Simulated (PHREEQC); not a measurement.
Part of a PHREEQC output (ion-association model, wateq4f.dat) (species under 1e-09 mol/kgw left out):

```
Initial solution 1.

-----------------------------Solution composition------------------------------

	Elements           Molality       Moles

	C(4)              4.400e-05   4.400e-05
	Cs                8.800e-05   8.800e-05
	K                 1.860e-01   1.860e-01
	S(6)              7.624e-02   7.624e-02

----------------------------Description of solution----------------------------

                                       pH  =  12.370      Charge balance
                                       pe  =   4.000
                        Activity of water  =   0.995
                 Ionic strength (mol/kgw)  =   2.260e-01
                       Mass of water (kg)  =   1.000e+00
                 Total alkalinity (eq/kg)  =   3.361e-02
                       Total CO2 (mol/kg)  =   4.400e-05
                       Temperature (°C)  =  25.00
                  Electrical balance (eq)  =  -4.025e-16
 Percent error, 100*(Cat-|An|)/(Cat+|An|)  =  -0.00
                               Iterations  =  10
                                  Total H  = 1.110460e+02
                                  Total O  = 5.584483e+01

----------------------------Distribution of species----------------------------

                                               Log       Log       Log    mole V
   Species          Molality    Activity  Molality  Activity     Gamma  cm³/mol

   OH-             3.352e-02   2.336e-02    -1.475    -1.631    -0.157     (0)
   H2O             5.551e+01   9.953e-01     1.744    -0.002     0.000     18.07
C(4)          4.400e-05
   CO3-2           4.384e-05   1.305e-05    -4.358    -4.884    -0.526     (0)
   HCO3-           1.607e-07   1.187e-07    -6.794    -6.926    -0.132     (0)
Cs            8.800e-05
   Cs+             8.800e-05   6.527e-05    -4.056    -4.185    -0.130     (0)
K             1.860e-01
   K+              1.678e-01   1.179e-01    -0.775    -0.929    -0.153     (0)
   KSO4-           1.819e-02   1.344e-02    -1.740    -1.872    -0.132     (0)
S(6)          7.624e-02
   SO4-2           5.805e-02   1.622e-02    -1.236    -1.790    -0.554     (0)
   KSO4-           1.819e-02   1.344e-02    -1.740    -1.872    -0.132     (0)

------------------------------Saturation indices-------------------------------

  Phase               SI** log IAP   log K(298 K,   1 atm)

  CO2(g)          -11.47    -12.94   -1.47  CO2
  H2(g)           -32.74    -35.89   -3.15  H2
  H2O(g)           -1.51     -0.00    1.51  H2O
  O2(g)           -17.71    -20.60   -2.89  O2

**For a gas, SI = log10(fugacity). Fugacity = pressure * phi / 1 atm.
  For ideal gases, phi = 1.
```

### Question
What share of the S does its main species hold, and what mean charge does dissolved S carry?

### Answer
SO4-2 holds 76 % of the S; over all its species the charge per S is -1.76.

No solid was allowed to form. Species that the database lacks are ignored. Rows of some solids may be left out of the saturation table. The pe isn't typed and stays at its default of 4, so the indices of metals, sulfur and redox gases mean little.
